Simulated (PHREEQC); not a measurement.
NH3 is added in steps, without added water, to 1 kg of water holding 25 mmol/kgw HF, 0.76 mmol/kgw NaF and 0.00093 mmol/kgw H4SiO4, at 25 °C. O2 is buffered at 0.21 atm. CO2 from the air is kept out. Solids allowed: SiO2(a). Others were left out.

Base run: PHREEQC, ion-association model, phreeqc.dat. Each further column changes one thing. The table gives H4SiO4 (mol/kgw).

```tsv
NH3 added (mol)	base	H4SiO4 from 9.3e-07 to 8.37e-07 mol/kgw	diluted 10-fold with water	H4SiO4 from 9.3e-07 to 1.39e-06 mol/kgw	no solid may form
0	7.98e-13	7.18e-13	3.28e-8	1.19e-12	7.98e-13
0.007313	5.19e-13	4.67e-13	6.01e-8	7.76e-13	5.19e-13
0.01219	8.18e-13	7.36e-13	4.46e-8	1.22e-12	8.18e-13
0.0195	1.00e-11	9.03e-12	3.24e-8	1.50e-11	1.00e-11
0.02681	9.06e-7	8.16e-7	2.57e-8	1.35e-6	9.06e-7
0.03169	8.48e-7	7.63e-7	2.26e-8	1.27e-6	8.48e-7
0.039	7.74e-7	6.96e-7	1.92e-8	1.16e-6	7.74e-7
```

SiF6-2 is the database's only silicon fluoride.
